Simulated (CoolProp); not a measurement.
A single-stage vapour-compression cycle with R1234ze(E): evaporating at 278.15 K (dew point), condensing at 298.15 K (bubble point), superheat 8 K, subcooling 8 K, compressor efficiency 0.6, no pressure losses. Each further row changes one setting.

Computed with CoolProp (reference Helmholtz-energy equation of state, Thol 2016).

```csv
case,cooling COP,pressure ratio,discharge temperature (K),refrigerating effect (kJ/kg),volumetric capacity (kJ/m³)
as stated,8.09,1.92,313.9,172,2310
evaporating temperature 283.15 K,11.2,…,311.8,…,2780
condensing temperature 293.15 K,11.0,1.65,…,179,2400
subcooling 13 K,8.41,1.92,313.9,179,2400
superheat 18 K,8.14,1.92,324.2,…,2320
compressor efficiency 0.5,…,1.92,318.2,172,2310
```

Problem. What belongs in the gaps?

Solution. 
- evaporating temperature 283.15 K, pressure ratio: 1.62
- evaporating temperature 283.15 K, refrigerating effect (kJ/kg): 175
- condensing temperature 293.15 K, discharge temperature (K): 307.3
- superheat 18 K, refrigerating effect (kJ/kg): 181
- compressor efficiency 0.5, cooling COP: 6.74
